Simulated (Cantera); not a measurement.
Feed: 1 mol Al2O3, 0.14 mol MgCl2, 9.9 mol O2, equilibrated at 41.0 Pa.

Method: chemical equilibrium by Gibbs-energy minimisation in Cantera with the NASA 1993 tables (ideal gas, pure condensed phases). Candidate condensed phases: Al, AlCl3, Al2O3, Mg, MgAl2O4, MgCl2, MgO; 22 gas species. Mutual solubility and eutectic melting of coexisting phases are not modelled. Condensed phases not in the tables: alloys, solid solutions and most ternary compounds. Equilibrium is a limit: real reactors are often held back by kinetics, nucleation or transport.

At 1998 K, list the 4 most abundant gas species with their mole fractions, and the condensed phases.

O2 0.941, O 0.0316, Cl 0.0272, Mg 3.34e-5. Condensed: Al2O3(s) + MgAl2O4(s).
